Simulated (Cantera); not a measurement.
A perfectly stirred reactor is fed with 2.40 % C2H6, 20.5 % O2, 77.1 % N2, equivalence ratio 0.41, at 2.30 bar; it is adiabatic with a 573 K inlet, and is followed from long to short residence time, starting on the burning branch (τ in s: 0.054, 0.026, 0.013, 0.0062, 0.003, 0.0015, 0.0007, 0.00034, 0.00017, 8e-05, 3.9e-05).

Detailed kinetics in Cantera: GRI-Mech 3.0 (53 species, 325 reactions).

Problem. Predict: blow-out, bracketed by the residence times tried; x(C2H6) at τ = 54.0 ms; x(O2) at τ = 54.0 ms; x(HCN) at τ = 54.0 ms; x(CH2O) at τ = 54.0 ms; x(CH4) at τ = 54.0 ms; x(C2H6) at τ = 1.50 ms; x(O2) at τ = 1.50 ms; x(HCN) at τ = 1.50 ms; x(CH2O) at τ = 1.50 ms; x(CH4) at τ = 1.50 ms.

Solution. 
```json
{
  "blow_out_bracketed_by_the_residence_times_tried": "burning at 0.700 ms, out at 0.340 ms",
  "x(C2H6) at τ = 54.0 ms": "3.57e-6",
  "x(O2) at τ = 54.0 ms": "0.120",
  "x(HCN) at τ = 54.0 ms": "1.13e-9",
  "x(CH2O) at τ = 54.0 ms": "8.47e-7",
  "x(CH4) at τ = 54.0 ms": "1.69e-7",
  "x(C2H6) at τ = 1.50 ms": "4.60e-5",
  "x(O2) at τ = 1.50 ms": "0.122",
  "x(HCN) at τ = 1.50 ms": "2.25e-9",
  "x(CH2O) at τ = 1.50 ms": "1.74e-5",
  "x(CH4) at τ = 1.50 ms": "3.69e-6"
}
```
